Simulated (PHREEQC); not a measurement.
**Silver or lead bath: speciation**

Solution (25 °C): 3.4 mmol/kgw Pb(NO3)2, 0.15 mmol/kgw NaNO3 and 1.5 mmol/kgw Zn(NO3)2. Closed to the air; pH follows from the charge balance.

Model: ion-association model, phreeqc.dat, run in PHREEQC.

Give the saturation index SI = log(IAP/K) of Zn(OH)2(e) (Zn(OH)2), Pb(OH)2 (Pb(OH)2), before anything precipitates. Which could form?

Zn(OH)2(e) -4.17; Pb(OH)2 -0.50. All of them are undersaturated. (pH 5.18.)
